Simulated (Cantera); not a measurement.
# Stirred combustor or abatement burner

A perfectly stirred reactor is fed with CH4 : O2 : N2 = 1 : 1.11 : 4.18 (molar parts), equivalence ratio 1.8, at 0.444 atm; it is adiabatic with a 700 K inlet, and is followed from long to short residence time, starting on the burning branch (τ in s: 0.1, 0.036, 0.013, 0.0049, 0.0018, 0.00065, 0.00024, 8.7e-05, 3.2e-05, 1.2e-05, 4.2e-06).

Computed with Cantera and GRI-Mech 3.0 (53 species, 325 reactions).

```json
[
 {"τ (s)": "0.10", "T (K)": "1988", "x CH4": "0.00160", "x O2": "0.000209", "x H": "0.00122", "x NO": "7.95e-5", "x H2O2": "1.87e-9", "x CH2O": "4.94e-6", "x CH3": "0.000291"},
 {"τ (s)": "0.036", "T (K)": "1989", "x CH4": "0.00239", "x O2": "0.000486", "x H": "0.00143", "x NO": "6.74e-5", "x H2O2": "4.49e-9", "x CH2O": "1.01e-5", "x CH3": "0.000521"},
 {"τ (s)": "0.013", "T (K)": "1986", "x CH4": "0.00331", "x O2": "0.00110", "x H": "0.00171", "x NO": "5.01e-5", "x H2O2": "1.10e-8", "x CH2O": "2.02e-5", "x CH3": "0.000879"},
 {"τ (s)": "0.0049", "T (K)": "1975", "x CH4": "0.00450", "x O2": "0.00240", "x H": "0.00201", "x NO": "3.35e-5", "x H2O2": "2.78e-8", "x CH2O": "3.92e-5", "x CH3": "0.00141"},
 {"τ (s)": "0.0018", "T (K)": "1945", "x CH4": "0.00673", "x O2": "0.00568", "x H": "0.00221", "x NO": "1.84e-5", "x H2O2": "8.20e-8", "x CH2O": "8.15e-5", "x CH3": "0.00229"},
 {"τ (s)": "0.00065", "T (K)": "700", "x CH4": "0.159", "x O2": "0.176", "x H": "<1e-12", "x NO": "<1e-12", "x H2O2": "<1e-12", "x CH2O": "<1e-12", "x CH3": "<1e-12"},
 {"τ (s)": "0.00024", "T (K)": "700", "x CH4": "0.159", "x O2": "0.176", "x H": "<1e-12", "x NO": "<1e-12", "x H2O2": "<1e-12", "x CH2O": "<1e-12", "x CH3": "<1e-12"},
 {"τ (s)": "8.7e-5", "T (K)": "700", "x CH4": "0.159", "x O2": "0.176", "x H": "<1e-12", "x NO": "<1e-12", "x H2O2": "<1e-12", "x CH2O": "<1e-12", "x CH3": "<1e-12"},
 {"τ (s)": "3.2e-5", "T (K)": "700", "x CH4": "0.159", "x O2": "0.176", "x H": "<1e-12", "x NO": "<1e-12", "x H2O2": "<1e-12", "x CH2O": "<1e-12", "x CH3": "<1e-12"},
 {"τ (s)": "1.2e-5", "T (K)": "700", "x CH4": "0.159", "x O2": "0.176", "x H": "<1e-12", "x NO": "<1e-12", "x H2O2": "<1e-12", "x CH2O": "<1e-12", "x CH3": "<1e-12"},
 {"τ (s)": "4.2e-6", "T (K)": "700", "x CH4": "0.159", "x O2": "0.176", "x H": "<1e-12", "x NO": "<1e-12", "x H2O2": "<1e-12", "x CH2O": "<1e-12", "x CH3": "<1e-12"}
]
```
x: mole fraction; the columns are a selection and need not sum to one.
